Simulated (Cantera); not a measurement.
Charge: 1 mol Ti, 0.11 mol CO, 2.1 mol NH3, at 1800 K and 1 atm.

Cantera equilibrium calculation (NASA polynomials, part measured and part estimated; ideal gas, pure solids and liquids). Candidate condensed phases: C, C6H6, C7H8, C8H18, H2O, Ti, TiC, TiN, TiO, TiO2, Ti2O3, Ti3O5, Ti4O7; 139 gas species. TiN: taken at fixed stoichiometry. Equilibrium is a limit: real reactors are often held back by kinetics, nucleation or transport.

Base state: H2 0.826, N2 0.144, CO 0.0287, H 0.000323, H2O 0.000137, HCN 0.000106, CH4 2.67e-5 (mole fractions); condensed: TiN(s).

Question: What changes in the equilibrium state with this change: temperature from 1800 K to 1225 K?

Answer: 
| species | before | after |
|---|---|---|
| H2 | 0.826 | 0.822 |
| N2 | 0.144 | 0.148 |
| CO | 0.0287 | 0.0220 |
| CH4 | 2.67e-5 | 0.00717 |
| H | 0.000323 | 2.81e-7 |
| NH3 | 8.44e-6 | 4.95e-5 |
| HCN | 0.000106 | 2.72e-5 |
| H2O | 0.000137 | 0.000452 |
| TiN(s), mol | 1.00 | 0.986 |
| Ti4O7(s), mol | 0 | 0.00362 |
Mutual solubility and eutectic melting of coexisting phases are not modelled. Condensed phases not in the tables: Magnéli phases beyond Ti4O7.

Question: What changes in the equilibrium state with this change: NH3 from 2.1 to 0.83 mol?

Answer: 
```tsv
species	before	after
H2	0.826	0.993
CO	0.0287	0.00623
H	0.000323	0.000354
N2	0.144	7.74e-5
HCN	0.000106	7.49e-7
CH4	2.67e-5	1.07e-5
H2O	0.000137	0.000128
TiN(s), mol	1.00	0.830
TiC(s), mol	0	0.102
Ti2O3(s), mol	0	0.0340
```
Mutual solubility and eutectic melting of coexisting phases are not modelled. TiN, TiC: taken at fixed stoichiometry. Condensed phases not in the tables: solid solutions among these carbides, nitrides and lower oxides.
